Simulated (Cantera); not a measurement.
Source: NASA polynomial tables (part measured, part estimated), evaluated in Cantera. Values are per mole of reaction as written; species without (g) are pure solids or liquids, kept so even where they would boil at 1 bar.

CuF2(g) + 2 CHF3(g) ⇌ 2 HF(g) + 2 CF3(g) + Cu

| T (K) | ΔH° (kJ) | ΔS° (J/K) | ΔG° (kJ) | log10 K |
|---|---|---|---|---|
| 1373 | 191.6 | 155.2 | -21.5 | 0.82 |
| 1423 | ? | ? | ? | ? |
| 1473 | ? | ? | ? | ? |
| 1523 | 192.0 | 155.5 | -44.8 | 1.54 |
| 1573 | ? | ? | ? | ? |
| 1623 | ? | ? | ? | ? |
| 1673 | 192.3 | 155.7 | -68.1 | 2.13 |
| 1723 | 192.3 | 155.7 | -75.9 | 2.30 |

Fill in the missing entries.


- 1423, ΔH° (kJ): 191.8
- 1423, ΔS° (J/K): 155.3
- 1423, ΔG° (kJ): -29.2
- 1423, log10 K: 1.07
- 1473, ΔH° (kJ): 191.9
- 1473, ΔS° (J/K): 155.4
- 1473, ΔG° (kJ): -37.0
- 1473, log10 K: 1.31
- 1573, ΔH° (kJ): 192.1
- 1573, ΔS° (J/K): 155.6
- 1573, ΔG° (kJ): -52.6
- 1573, log10 K: 1.75
- 1623, ΔH° (kJ): 192.2
- 1623, ΔS° (J/K): 155.6
- 1623, ΔG° (kJ): -60.3
- 1623, log10 K: 1.94
